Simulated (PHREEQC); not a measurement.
Na2CO3 is added in steps, without added water, to 1 kg of water holding 1.9 mmol/kgw H3PO4, 0.61 mmol/kgw HF and 0.17 mmol/kgw H3AsO4, at 86 °C. O2 is buffered at 0.21 atm. CO2 is held at log p = -2 (atm). The run lets Nahcolite, Natron precipitate or redissolve, and no other solid.

Base run: PHREEQC, ion-association model, wateq4f.dat. Each further column changes one thing. The table gives pH.

```csv
Na2CO3 added (mol),base,H3AsO4 replaced by Na2HAsO4 at the same molality,H3PO4 replaced by Na3PO4 at the same molality,no solid may form
0,2.83,?,7.41,2.83
0.0003167,2.98,3.09,7.54,2.98
0.0007917,3.35,3.57,7.68,3.35
0.001108,3.85,?,7.76,3.85
0.001583,6.32,?,7.85,6.32
0.0019,6.77,6.92,7.91,6.77
0.002217,7.04,7.16,7.95,7.04
0.002692,7.33,7.41,?,7.33
0.003008,7.48,7.54,8.05,7.48
0.003483,7.64,7.68,?,7.64
0.0038,7.72,7.76,8.13,7.72
```

### Question
Some entries are withheld; supply them.

### Answer

- 0, H3AsO4 replaced by Na2HAsO4 at the same molality: 2.90
- 0.001108, H3AsO4 replaced by Na2HAsO4 at the same molality: 4.49
- 0.001583, H3AsO4 replaced by Na2HAsO4 at the same molality: 6.60
- 0.002692, H3PO4 replaced by Na3PO4 at the same molality: 8.02
- 0.003483, H3PO4 replaced by Na3PO4 at the same molality: 8.10

H3PO4, which wateq4f.dat lacks, is added to it with the constant of phreeqc.dat. Away from 25 °C the constants follow the database's enthalpies or fits; those with neither stay at their 25 °C values.
